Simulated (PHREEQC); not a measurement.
PHREEQC input (ion-association model, wateq4f.dat):

```
SOLUTION 1
  temp 25
  units mol/kgw
  pH 7 charge
  Na 2.21704
  Al 4.4e-05
  C(4) 1.1
END
```

Output (species under 1e-08 mol/kgw left out):

```
Initial solution 1.

-----------------------------Solution composition------------------------------

	Elements           Molality       Moles

	Al                4.400e-05   4.400e-05
	C(4)              1.100e+00   1.100e+00
	Na                2.217e+00   2.217e+00

----------------------------Description of solution----------------------------

                                       pH  =  12.020      Charge balance
                                       pe  =   4.000
                        Activity of water  =   0.959
                 Ionic strength (mol/kgw)  =   1.505e+00
                       Mass of water (kg)  =   1.000e+00
                 Total alkalinity (eq/kg)  =   2.217e+00
                       Total CO2 (mol/kg)  =   1.100e+00
                       Temperature (°C)  =  25.00
                  Electrical balance (eq)  =   3.372e-12
 Percent error, 100*(Cat-|An|)/(Cat+|An|)  =   0.00
                               Iterations  =  13
                                  Total H  = 1.110321e+02
                                  Total O  = 5.882465e+01

----------------------------Distribution of species----------------------------

                                               Log       Log       Log    mole V
   Species          Molality    Activity  Molality  Activity     Gamma  cm³/mol

   OH-             1.826e-02   1.004e-02    -1.739    -1.998    -0.260     (0)
   H2O             5.551e+01   9.587e-01     1.744    -0.018     0.000     18.07
Al            4.400e-05
   Al(OH)4-        4.400e-05   2.637e-05    -4.357    -4.579    -0.222     (0)
C(4)          1.100e+00
   NaCO3-          9.053e-01   5.751e-01    -0.043    -0.240    -0.197     (0)
   CO3-2           1.935e-01   3.153e-02    -0.713    -1.501    -0.788     (0)
   HCO3-           1.011e-03   6.424e-04    -2.995    -3.192    -0.197     (0)
   NaHCO3          2.503e-04   3.539e-04    -3.602    -3.451     0.151     (0)
Na            2.217e+00
   Na+             1.312e+00   9.797e-01     0.118    -0.009    -0.127     (0)
   NaCO3-          9.053e-01   5.751e-01    -0.043    -0.240    -0.197     (0)
   NaHCO3          2.503e-04   3.539e-04    -3.602    -3.451     0.151     (0)

------------------------------Saturation indices-------------------------------

  Phase               SI** log IAP   log K(298 K,   1 atm)

  Al(OH)3(a)       -4.72      6.08   10.80  Al(OH)3
  Boehmite         -2.48      6.10    8.58  AlOOH
  CO2(g)           -7.37     -8.84   -1.47  CO2
  Diaspore         -0.78      6.10    6.88  AlOOH
  Gibbsite         -2.03      6.08    8.11  Al(OH)3
  H2(g)           -32.04    -35.19   -3.15  H2
  H2O(g)           -1.53     -0.02    1.51  H2O
  Nahcolite        -2.65     -3.20   -0.55  NaHCO3
  Natron           -0.39     -1.70   -1.31  Na2CO3:10H2O
  O2(g)           -19.15    -22.04   -2.89  O2
  Thermonatrite    -1.66     -1.54    0.12  Na2CO3:H2O
  Trona            -3.96     -4.76   -0.80  NaHCO3:Na2CO3:2H2O

**For a gas, SI = log10(fugacity). Fugacity = pressure * phi / 1 atm.
  For ideal gases, phi = 1.
```

This is a speciation only: nothing precipitates in the calculation. Caution: at this ionic strength the ion-association model is outside its range; a Pitzer model would be the better tool where its parameters exist. Rows of some solids may be left out of the saturation table. The pe isn't typed and stays at its default of 4, so the indices of metals, sulfur and redox gases mean little.
